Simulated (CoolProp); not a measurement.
The fluid at 368.67 K and 0.0374 MPa (gas) is heated at constant pressure to 462.9 K. The same conditions are run with several fluids, on thermodynamics alone (safety and materials aside).

Model: reference Helmholtz-energy equation of state of each fluid (ethanol: Schroeder 2014; hydrogen sulfide: Lemmon 2006; ethane: Bücker 2006; acetone: Lemmon 2006), in CoolProp.

```json
[
 {"fluid": "ethanol", "heat (kJ/kg)": "?", "final density (kg/m³)": "0.449"},
 {"fluid": "hydrogen sulfide", "heat (kJ/kg)": "99.1", "final density (kg/m³)": "0.331"},
 {"fluid": "ethane", "heat (kJ/kg)": "?", "final density (kg/m³)": "?"},
 {"fluid": "acetone", "heat (kJ/kg)": "?", "final density (kg/m³)": "0.567"}
]
```

What belongs in the gaps?


- ethanol, heat (kJ/kg): 173
- ethane, heat (kJ/kg): 212
- ethane, final density (kg/m³): 0.292
- acetone, heat (kJ/kg): 155
